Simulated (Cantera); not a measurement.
An isothermal, constant-pressure homogeneous reactor starts with 0.298 % C2H6, 3.46 % O2, 96.2 % N2, equivalence ratio 0.30, at 1275 K and 500000 Pa.

Model: GRI-Mech 3.0 (53 species, 325 reactions), integrated in Cantera.

One state of this run: x C2H6 = <1e-12; x O2 = 0.0242; x H = 4.55e-8; x N2O = 1.47e-6; x O = 1.23e-6; x NO = 4.88e-8. x: mole fraction; the columns are a selection and need not sum to one.

Q: Which value of t (s) does it belong to?
(A) 0.000619
(B) 5.22
(C) 0.0184
(D) 16.2

A: C, 0.0184
